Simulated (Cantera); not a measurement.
A perfectly stirred reactor is fed with C2H6 : O2 : N2 = 1 : 3.65 : 13.7 (molar parts), equivalence ratio 0.96, at 15.0 bar; it is adiabatic with a 325 K inlet, and is followed from long to short residence time, starting on the burning branch (τ in s: 0.1, 0.043, 0.018, 0.0076, 0.0032, 0.0013, 0.00056, 0.00023, 9.8e-05, 4.1e-05, 1.7e-05, 7.2e-06, 3e-06).

Detailed kinetics in Cantera: GRI-Mech 3.0 (53 species, 325 reactions). The pressure lies above the range GRI-Mech 3.0 was tuned for (to about 10 atm).

**Question.** Predict: blow-out, bracketed by the residence times tried; x(C2H6) at τ = 0.100 s; x(O2) at τ = 0.100 s; x(HCO) at τ = 0.100 s; x(CH2O) at τ = 0.100 s; x(N2O) at τ = 0.100 s; x(C2H6) at τ = 0.560 ms; x(O2) at τ = 0.560 ms; x(HCO) at τ = 0.560 ms; x(CH2O) at τ = 0.560 ms; x(N2O) at τ = 0.560 ms.

**Answer.** 
| Quantity | Value |
|---|---|
| blow-out, bracketed by the residence times tried | burning at 17.0 µs, out at 7.20 µs |
| x(C2H6) at τ = 0.100 s | 3.36e-8 |
| x(O2) at τ = 0.100 s | 0.00844 |
| x(HCO) at τ = 0.100 s | 2.37e-9 |
| x(CH2O) at τ = 0.100 s | 7.56e-8 |
| x(N2O) at τ = 0.100 s | 6.33e-7 |
| x(C2H6) at τ = 0.560 ms | 5.03e-6 |
| x(O2) at τ = 0.560 ms | 0.0128 |
| x(HCO) at τ = 0.560 ms | 2.70e-7 |
| x(CH2O) at τ = 0.560 ms | 6.18e-6 |
| x(N2O) at τ = 0.560 ms | 1.01e-6 |
